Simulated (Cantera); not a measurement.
Source: NASA polynomial tables (part measured, part estimated), evaluated in Cantera. Values are per mole of reaction as written; species without (g) are pure solids or liquids, kept so even where they would boil at 1 bar. NbO: taken at fixed stoichiometry.

NbO + N(g) = NO(g) + Nb

```csv
T (K),ΔH° (kJ),ΔS° (J/K),ΔG° (kJ),log10 K
548,35.9,42.3,12.8,-1.22
698,34.3,39.7,6.6,-0.49
848,32.8,37.7,0.8,-0.05
998,?,?,?,?
1148,29.7,34.6,-10.0,0.46
1298,28.1,33.3,-15.1,0.61
1448,26.4,32.1,-20.0,0.72
1598,?,?,?,?
1748,23.1,30.0,-29.3,0.88
1898,21.4,29.0,-33.7,0.93
2048,?,?,?,?
```

### Question
Complete the blanks.

### Answer

- 998, ΔH° (kJ): 31.3
- 998, ΔS° (J/K): 36.1
- 998, ΔG° (kJ): -4.7
- 998, log10 K: 0.25
- 1598, ΔH° (kJ): 24.8
- 1598, ΔS° (J/K): 31.0
- 1598, ΔG° (kJ): -24.7
- 1598, log10 K: 0.81
- 2048, ΔH° (kJ): 19.7
- 2048, ΔS° (J/K): 28.2
- 2048, ΔG° (kJ): -38.0
- 2048, log10 K: 0.97
